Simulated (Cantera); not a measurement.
## Reactions in the system Cr-N-O

Cantera with NASA thermochemical tables; ideal gases at 1 bar, condensed phases pure. Values are per mole of reaction as written; species without (g) are pure solids or liquids, kept so even where they would boil at 1 bar.

2 CrO₃(g) + N₂(g) = 2 CrN + 6 O(g)

| T (K) | ΔH° (kJ) | ΔS° (J/K) | ΔG° (kJ) | log10 K |
|---|---|---|---|---|
| 1323 | 1897.6 | 399.7 | 1368.7 | -54.04 |
| 1373 | 1899.6 | 401.2 | 1348.7 | -51.31 |
| 1423 | 1901.6 | 402.7 | 1328.6 | -48.77 |
| 1473 | 1903.7 | 404.1 | 1308.5 | -46.40 |
| 1523 | 1905.7 | 405.5 | 1288.2 | -44.18 |
| 1573 | 1907.8 | 406.8 | 1267.9 | -42.10 |
| 1623 | 1909.8 | 408.1 | 1247.5 | -40.15 |

O₃(g) + Cr₂N = N(g) + Cr₂O₃

```csv
T (K),ΔH° (kJ),ΔS° (J/K),ΔG° (kJ),log10 K
1323,-671.3,-54.5,-599.2,23.66
1373,-671.6,-54.7,-596.5,22.69
1423,-671.9,-54.9,-593.7,21.79
1473,-672.3,-55.2,-591.0,20.96
1523,-672.8,-55.5,-588.2,20.17
1573,-673.4,-55.9,-585.4,19.44
1623,-674.0,-56.3,-582.6,18.75
```

6 CrN + O₃(g) = 3 NO(g) + 3 Cr₂N

```csv
T (K),ΔH° (kJ),ΔS° (J/K),ΔG° (kJ),log10 K
1323,448.7,339.0,0.2,-0.01
1373,449.6,339.6,-16.8,0.64
1423,450.5,340.3,-33.8,1.24
1473,451.6,341.1,-50.8,1.80
1523,452.7,341.8,-67.9,2.33
1573,454.0,342.6,-85.0,2.82
1623,455.3,343.4,-102.1,3.29
```
